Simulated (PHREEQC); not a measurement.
Part of a PHREEQC output (ion-association model, phreeqc.dat) (species under 1e-09 mol/kgw left out):

```
Initial solution 1.

-----------------------------Solution composition------------------------------

	Elements           Molality       Moles

	Cl                8.900e-03   8.900e-03
	F                 2.534e-03   2.534e-03
	N(-3)             1.000e-03   1.000e-03
	Si                8.900e-05   8.900e-05

----------------------------Description of solution----------------------------

                                       pH  =   2.132      Charge balance
                                       pe  =   4.000
    Specific Conductance (µS/cm,  42°C)  = 4732
                        Density (g/cm³)  =   0.99162
                               Volume (L)  =   1.00886
                        Activity of water  =   1.000
                 Ionic strength (mol/kgw)  =   9.079e-03
                       Mass of water (kg)  =   1.000e+00
                 Total alkalinity (eq/kg)  =  -1.043e-02
                       Temperature (°C)  =  42.00
                  Electrical balance (eq)  =  -8.176e-17
 Percent error, 100*(Cat-|An|)/(Cat+|An|)  =  -0.00
                               Iterations  =  11
                                  Total H  = 1.110272e+02
                                  Total O  = 5.550657e+01

----------------------------Distribution of species----------------------------

                                               Log       Log       Log    mole V
   Species          Molality    Activity  Molality  Activity     Gamma  cm³/mol

   H+              8.077e-03   7.383e-03    -2.093    -2.132    -0.039      0.00
   H2O             5.551e+01   9.997e-01     1.744    -0.000     0.000     18.17
Cl            8.900e-03
   Cl-             8.900e-03   8.027e-03    -2.051    -2.095    -0.045     18.36
F             2.534e-03
   HF              2.348e-03   2.353e-03    -2.629    -2.628     0.001     13.12
   F-              1.718e-04   1.549e-04    -3.765    -3.810    -0.045     -1.29
   SiF6-2          1.840e-06   1.235e-06    -5.735    -5.908    -0.173     43.39
   HF2-            1.708e-06   1.542e-06    -5.768    -5.812    -0.044     22.61
N(-3)         1.000e-03
   NH4+            1.000e-03   8.985e-04    -3.000    -3.046    -0.046     18.32
Si            8.900e-05
   H4SiO4          8.716e-05   8.734e-05    -4.060    -4.059     0.001     50.92
   SiF6-2          1.840e-06   1.235e-06    -5.735    -5.908    -0.173     43.39

------------------------------Saturation indices-------------------------------

  Phase               SI** log IAP   log K(315 K,   1 atm)

  Chalcedony       -0.69     -4.06   -3.36  SiO2
  H2(g)           -12.35    -15.48   -3.13  H2
  H2O(g)           -1.09     -0.00    1.09  H2O
  NH3(g)          -11.13     -9.67    1.46  NH3
  O2(g)           -53.23    -56.22   -2.99  O2
  Quartz           -0.31     -4.06   -3.74  SiO2
  SiO2(a)          -1.48     -4.06   -2.58  SiO2

**For a gas, SI = log10(fugacity). Fugacity = pressure * phi / 1 atm.
  For ideal gases, phi = 1.
```

Problem. What share of the F does its main species hold, and what mean charge does dissolved F carry?

Solution. HF holds 93 % of the F; over all its species the charge per F is -0.07.

This is a speciation only: nothing precipitates in the calculation. At this temperature some constants are extrapolated from 25 °C, and those without enthalpy data are left unchanged. SiF6-2 is the database's only silicon fluoride. Rows of some solids may be left out of the saturation table. The pe isn't typed and stays at its default of 4, so the indices of metals, sulfur and redox gases mean little. Solids whose constants lack an enthalpy keep their 25 °C log K in the table.
